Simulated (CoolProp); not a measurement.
A single-stage vapour-compression cycle with R1234ze(E): evaporating at 267.15 K (dew point), condensing at 316.15 K (bubble point), superheat 2 K, subcooling 5 K, compressor efficiency 0.9, no pressure losses. Each further row changes one setting.

The numbers come from the reference Helmholtz-energy equation of state, Thol 2016 in CoolProp.

| case | cooling COP | pressure ratio | discharge temperature (K) | refrigerating effect (kJ/kg) | volumetric capacity (kJ/m³) |
|---|---|---|---|---|---|
| as stated | 3.93 | 4.81 | 319.2 | 130 | 1210 |
| evaporating temperature 272.15 K | [?] | [?] | 318.8 | 133 | [?] |
| condensing temperature 311.15 K | [?] | [?] | [?] | 137 | 1280 |
| subcooling 10 K | 4.15 | 4.81 | 319.2 | 137 | 1280 |
| superheat 12 K | 4.00 | 4.81 | 329.0 | [?] | [?] |
| compressor efficiency 0.8 | 3.50 | 4.81 | 323.1 | 130 | 1210 |

Q: Complete the blanks.

A: 
- evaporating temperature 272.15 K, cooling COP: 4.58
- evaporating temperature 272.15 K, pressure ratio: 3.98
- evaporating temperature 272.15 K, volumetric capacity (kJ/m³): 1490
- condensing temperature 311.15 K, cooling COP: 4.54
- condensing temperature 311.15 K, pressure ratio: 4.20
- condensing temperature 311.15 K, discharge temperature (K): 314.3
- superheat 12 K, refrigerating effect (kJ/kg): 138
- superheat 12 K, volumetric capacity (kJ/m³): 1240
